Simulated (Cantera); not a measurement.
Feed: 1 mol PbO, 0.91 mol CO, 10 mol N2, 5.7 mol CH4, at 1.60 mbar.

Cantera equilibrium calculation (NASA polynomials, part measured and part estimated; ideal gas, pure solids and liquids). Candidate condensed phases: C, C6H6, C7H8, C8H18, H2O, Pb, PbO, PbO2, Pb3O4; 139 gas species. Rates play no part. All values below are at 2025 K.

Base state: H2 0.441, N2 0.401, CO 0.0773, Pb 0.0405, H 0.0320, HCN 0.00684, HNC 0.000406, C2H2 (acetylene) 0.000399 (mole fractions); condensed: C(graphite).

Task: What changes in the equilibrium state with this change: pressure from 1.60 mbar to 1.30 bar?

Result: 
| species | before | after |
|---|---|---|
| H2 | 0.441 | 0.464 |
| N2 | 0.401 | 0.407 |
| CO | 0.0773 | 0.0785 |
| H | 0.0320 | 0.00115 |
| Pb | 0.0405 | 0.0411 |
| CH4 | 1.24e-7 | 0.000111 |
| Pb2 | 1.22e-8 | 1.02e-5 |
| CN | 1.23e-5 | 4.36e-7 |
| C2H2 (acetylene) | 0.000399 | 0.000420 |
| HNC | 0.000406 | 0.000420 |
| C(graphite), mol | 4.50 | 4.49 |
